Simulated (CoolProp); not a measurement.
A single-stage vapour-compression cycle with the fluid: evaporating at 323.15 K (dew point), condensing at 370.15 K (bubble point), superheat 5 K, subcooling 0 K, compressor efficiency 0.75, no pressure losses. The same conditions are run with several fluids, on thermodynamics alone (safety and materials aside).

Values from CoolProp's reference Helmholtz-energy equation of state of each fluid (R1224YDZ: Akasaka 2023; R1234ze(Z): Akasaka 2019; isopentane: Lemmon 2006; R114: Platzer 1990; cyclopropane: Polt 1992; R124: de Vries 1995). The equations of Platzer and Polt are older, rougher fits.

| fluid | cooling COP | pressure ratio | discharge temperature (K) | refrigerating effect (kJ/kg) | volumetric capacity (kJ/m³) |
|---|---|---|---|---|---|
| R1224YDZ | 3.74 | … | 371.4 | 95.8 | … |
| R1234ze(Z) | … | 3.24 | 379.0 | … | 2330 |
| isopentane | 3.89 | 3.29 | 370.2 | 214 | 1250 |
| R114 | 3.53 | 2.99 | 370.1 | … | 2200 |
| cyclopropane | 3.56 | … | … | 238 | 6070 |
| R124 | … | 2.89 | 377.3 | 73.2 | 3400 |

Task: Some entries are withheld; supply them.

Result: 
- R1224YDZ, pressure ratio: 3.28
- R1224YDZ, volumetric capacity (kJ/m³): 1910
- R1234ze(Z), cooling COP: 3.87
- R1234ze(Z), refrigerating effect (kJ/kg): 126
- R114, refrigerating effect (kJ/kg): 69.8
- cyclopropane, pressure ratio: 2.57
- cyclopropane, discharge temperature (K): 389.7
- R124, cooling COP: 3.26

The compression ends wet for: isopentane; R114.
